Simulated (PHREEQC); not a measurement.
0.41 mol of Quartz (SiO2) reacts with 1 kg of water at 25 °C by the database's rate law, with 45 m² per mol, salt factor 1. O2 is buffered at 0.21 atm. CO2 is held at log p = -0.5 (atm). Precipitation was switched off in this run.

Computed with PHREEQC (ion-association model, phreeqc.dat).

| time (s) | pH | dissolved Si (mol/kgw) | SI of Quartz |
|---|---|---|---|
| 625000 | 4.16 | 2.34e-7 | -2.65 |
| 1250000 | 4.16 | 4.67e-7 | -2.35 |
| 2500000 | 4.16 | 9.32e-7 | -2.05 |
| 3120000 | 4.16 | 1.16e-6 | -1.95 |
| 3750000 | 4.16 | 1.40e-6 | -1.87 |
| 5000000 | 4.16 | 1.86e-6 | -1.75 |
| 5620000 | 4.16 | 2.09e-6 | -1.70 |
| 6880000 | 4.16 | 2.54e-6 | -1.61 |
| 7500000 | 4.16 | 2.77e-6 | -1.58 |
| 8120000 | 4.16 | 3.00e-6 | -1.54 |
| 9380000 | 4.16 | 3.45e-6 | -1.48 |
| 1.00e7 | 4.16 | 3.68e-6 | -1.45 |

Complexes and solids missing from the database can't appear.
